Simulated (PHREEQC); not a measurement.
# Metal-bearing waste water

Make-up at 25 °C: 0.18 mol FeCl3, 0.0019 mol ZnCl2, 0.00035 mol NaHCO3 and 0.002 mol Na2SO4 per kg of water. Closed to the air; pH follows from the charge balance.

The numbers come from PHREEQC with the ion-association model, phreeqc.dat.

### Question
Give the saturation index SI = log(IAP/K) of Fe(OH)3(a) (Fe(OH)3), Goethite (FeOOH), Hematite (Fe2O3), Halite (NaCl), before anything precipitates. Which could form?

### Answer
Fe(OH)3(a) -1.87; Goethite +4.03; Hematite +10.06; Halite -4.69. Supersaturated: Goethite, Hematite. (pH 1.87.)

A positive SI says that a solid can form, not how fast.
